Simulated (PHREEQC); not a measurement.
PHREEQC input (ion-association model, wateq4f.dat):

```
SOLUTION 1
  temp 5
  units mmol/kgw
  pH 7 charge
  As(3) 26
  Cl 1.2
END
```

Output:

```
Initial solution 1.

-----------------------------Solution composition------------------------------

	Elements           Molality       Moles

	As(3)             2.600e-02   2.600e-02
	Cl                1.200e-03   1.200e-03

----------------------------Description of solution----------------------------

                                       pH  =   2.942      Charge balance
                                       pe  =   4.000
                        Activity of water  =   1.000
                 Ionic strength (mol/kgw)  =   1.200e-03
                       Mass of water (kg)  =   1.000e+00
                 Total alkalinity (eq/kg)  =  -1.200e-03
                       Temperature (°C)  =   5.00
                  Electrical balance (eq)  =   1.495e-18
 Percent error, 100*(Cat-|An|)/(Cat+|An|)  =   0.00
                               Iterations  =   6
                                  Total H  = 1.110916e+02
                                  Total O  = 5.558422e+01

----------------------------Distribution of species----------------------------

                                               Log       Log       Log    mole V
   Species          Molality    Activity  Molality  Activity     Gamma  cm³/mol

   H+              1.185e-03   1.143e-03    -2.926    -2.942    -0.016      0.00
   OH-             1.683e-12   1.620e-12   -11.774   -11.791    -0.016     (0)
   H2O             5.551e+01   9.995e-01     1.744    -0.000     0.000     18.02
As(3)         2.600e-02
   H3AsO3          2.598e-02   2.599e-02    -1.585    -1.585     0.000     (0)
   H4AsO3+         1.529e-05   1.472e-05    -4.816    -4.832    -0.016     (0)
   H2AsO3-         7.520e-09   7.242e-09    -8.124    -8.140    -0.016     (0)
   HAsO3-2         5.832e-21   5.016e-21   -20.234   -20.300    -0.065     (0)
   AsO3-3          5.897e-34   4.201e-34   -33.229   -33.377    -0.147     (0)
Cl            1.200e-03
   Cl-             1.200e-03   1.155e-03    -2.921    -2.937    -0.016     (0)
H(0)          2.290e-17
   H2              1.145e-17   1.145e-17   -16.941   -16.941     0.000     (0)
O(0)          0.000e+00
   O2              0.000e+00   0.000e+00   -65.417   -65.417     0.000     (0)

------------------------------Saturation indices-------------------------------

  Phase               SI** log IAP   log K(278 K,   1 atm)

  Arsenolite       -1.41     -3.17   -1.76  As2O3
  As_native        -8.43    -22.41  -13.98  As
  Claudetite       -1.47     -3.17   -1.70  As2O3
  H2(g)           -13.88    -16.94   -3.06  H2
  H2O(g)           -2.06     -0.00    2.06  H2O
  O2(g)           -62.70    -65.42   -2.71  O2

**For a gas, SI = log10(fugacity). Fugacity = pressure * phi / 1 atm.
  For ideal gases, phi = 1.
```

Precipitation was switched off in this run. Constants without temperature data keep their 25 °C values here. Rows of some solids may be left out of the saturation table. The pe isn't typed and stays at its default of 4, so the indices of metals, sulfur and redox gases mean little. Solids whose constants lack an enthalpy keep their 25 °C log K in the table.
